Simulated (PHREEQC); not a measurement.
NH3 is added in steps, without added water, to 1 kg of water holding 0.19 mol HF, 0.0065 mol NH4HF2 and 0.0013 mol (NH4)2SiF6, at 25 °C. O2 is buffered at 0.21 atm. The system is closed to CO2. Nothing may precipitate in this run.

Base run: PHREEQC, ion-association model, phreeqc.dat. Each further column changes one thing. The table gives H4SiO4 (mol/kgw).

```tsv
NH3 added (mol)	base	metal-ligand complexes left out	all activity coefficients set to 1	Davies equation for every ion	database wateq4f.dat
0	2.43e-14	2.43e-14	3.83e-14	2.35e-14	1.63e-13
0.09167	1.02e-14	1.02e-14	1.76e-14	0	2.46e-14
0.1833	1.69e-11	1.69e-11	3.55e-11	1.72e-11	2.02e-11
0.275	0.00108	0.00108	0.00114	0.00109	0.00110
0.3667	0.000890	0.000890	0.000990	0.000902	0.000930
0.4583	0.000758	0.000758	0.000874	0.000771	0.000803
0.55	0.000659	0.000659	0.000782	0.000673	0.000706
```

SiF6-2 is the database's only silicon fluoride. wateq4f.dat counts part of the HF as a dimer, H2F2, which phreeqc.dat doesn't know; its constant is uncertain. phreeqc.dat and wateq4f.dat share most of their constants, so their agreement is no independent check.
